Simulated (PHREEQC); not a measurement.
PHREEQC input (ion-association model, phreeqc.dat):

```
SOLUTION 1
  temp 25
  units mmol/kgw
  pH 3.26
  pe 11.2
  Na 0.951
  K 0.725
  Ca 5.92
  Mg 1.51
  Cl 0.541
  S(6) 8.19
  Br 0.0362
  O(0) 0.0325
END
```

Output (species under 1e-12 mol/kgw left out):

```
Initial solution 1.

-----------------------------Solution composition------------------------------

	Elements           Molality       Moles

	Br                3.620e-05   3.620e-05
	Ca                5.920e-03   5.920e-03
	Cl                5.410e-04   5.410e-04
	K                 7.250e-04   7.250e-04
	Mg                1.510e-03   1.510e-03
	Na                9.510e-04   9.510e-04
	O(0)              3.250e-05   3.250e-05
	S(6)              8.190e-03   8.190e-03

----------------------------Description of solution----------------------------

                                       pH  =   3.260
                                       pe  =  11.200
    Specific Conductance (µS/cm,  25°C)  = 1639
                        Density (g/cm³)  =   0.99815
                               Volume (L)  =   1.00299
                        Activity of water  =   1.000
                 Ionic strength (mol/kgw)  =   2.453e-02
                       Mass of water (kg)  =   1.000e+00
                 Total alkalinity (eq/kg)  =  -8.367e-04
                       Temperature (°C)  =  25.00
                  Electrical balance (eq)  =   4.155e-04
 Percent error, 100*(Cat-|An|)/(Cat+|An|)  =   1.59
                               Iterations  =   4
                                  Total H  = 1.110133e+02
                                  Total O  = 5.553901e+01

---------------------------------Redox couples---------------------------------

	Redox couple             pe  Eh (volts)

	O(-2)/O(0)          17.0634      1.0094

----------------------------Distribution of species----------------------------

                                               Log       Log       Log    mole V
   Species          Molality    Activity  Molality  Activity     Gamma  cm³/mol

   H+              6.232e-04   5.495e-04    -3.205    -3.260    -0.055      0.00
   OH-             2.152e-11   1.841e-11   -10.667   -10.735    -0.068     -3.96
   H2O             5.551e+01   9.997e-01     1.744    -0.000     0.000     18.07
Br            3.620e-05
   Br-             3.620e-05   3.087e-05    -4.441    -4.510    -0.069     24.67
Ca            5.920e-03
   Ca+2            4.440e-03   2.496e-03    -2.353    -2.603    -0.250    -17.78
   CaSO4           1.474e-03   1.482e-03    -2.832    -2.829     0.002      7.50
   CaHSO4+         6.222e-06   5.353e-06    -5.206    -5.271    -0.065     (0)
Cl            5.410e-04
   Cl-             5.410e-04   4.638e-04    -3.267    -3.334    -0.067     18.19
K             7.250e-04
   K+              7.086e-04   6.068e-04    -3.150    -3.217    -0.067      9.12
   KSO4-           1.644e-05   1.423e-05    -4.784    -4.847    -0.063     34.22
Mg            1.510e-03
   Mg+2            1.046e-03   5.962e-04    -2.980    -3.225    -0.244    -21.47
   MgSO4           4.640e-04   4.666e-04    -3.334    -3.331     0.002      5.84
   MgOH+           4.520e-12   3.938e-12   -11.345   -11.405    -0.060     (0)
Na            9.510e-04
   Na+             9.354e-04   8.072e-04    -3.029    -3.093    -0.064     -1.30
   NaSO4-          1.560e-05   1.351e-05    -4.807    -4.869    -0.063     14.83
O(0)          3.250e-05
   O2              1.625e-05   1.634e-05    -4.789    -4.787     0.002     30.40
S(6)          8.190e-03
   SO4-2           6.007e-03   3.338e-03    -2.221    -2.476    -0.255     14.98
   CaSO4           1.474e-03   1.482e-03    -2.832    -2.829     0.002      7.50
   MgSO4           4.640e-04   4.666e-04    -3.334    -3.331     0.002      5.84
   HSO4-           2.073e-04   1.784e-04    -3.683    -3.749    -0.065     40.39
   KSO4-           1.644e-05   1.423e-05    -4.784    -4.847    -0.063     34.22
   NaSO4-          1.560e-05   1.351e-05    -4.807    -4.869    -0.063     14.83
   CaHSO4+         6.222e-06   5.353e-06    -5.206    -5.271    -0.065     (0)

------------------------------Saturation indices-------------------------------

  Phase               SI** log IAP   log K(298 K,   1 atm)

  Gypsum           -0.50     -5.08   -4.58  CaSO4:2H2O
  H2(g)           -28.97    -32.07   -3.10  H2
  H2O(g)           -1.50     -0.00    1.50  H2O
  Halite           -8.00     -6.43    1.57  NaCl
  O2(g)            -1.89     -4.79   -2.89  O2
  Sylvite          -7.45     -6.55    0.90  KCl

**For a gas, SI = log10(fugacity). Fugacity = pressure * phi / 1 atm.
  For ideal gases, phi = 1.
```

This is a speciation only: nothing precipitates in the calculation. Rows of some solids may be left out of the saturation table.
